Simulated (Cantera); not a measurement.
Standard-state values (1 bar) from the NASA 1993 polynomials, evaluated with Cantera. Values are per mole of reaction as written; species without (g) are pure solids or liquids, kept so even where they would boil at 1 bar. VO: taken at fixed stoichiometry.

### Question
Between 300 and 2223 K, where is each reaction favourable under standard conditions?
- Zr + O2(g) = ZrO2(g)
- 0.8 Nb + O2(g) = 0.4 Nb2O5
- 2 V + O2(g) = 2 VO

### Answer
- Zr + O2(g) = ZrO2(g): ΔG° is -295 kJ at 300 K and -328 kJ at 2223 K; it stays negative (K > 1). ΔH° is -330 kJ and ΔS° -1 J/K at 2223 K.
- 0.8 Nb + O2(g) = 0.4 Nb2O5: ΔG° is -706 kJ at 300 K and -398 kJ at 2223 K; it stays negative (K > 1). ΔH° is -687 kJ and ΔS° -130 J/K at 2223 K.
- 2 V + O2(g) = 2 VO: ΔG° is -808 kJ at 300 K and -513 kJ at 2223 K; it stays negative (K > 1). ΔH° is -754 kJ and ΔS° -108 J/K at 2223 K.
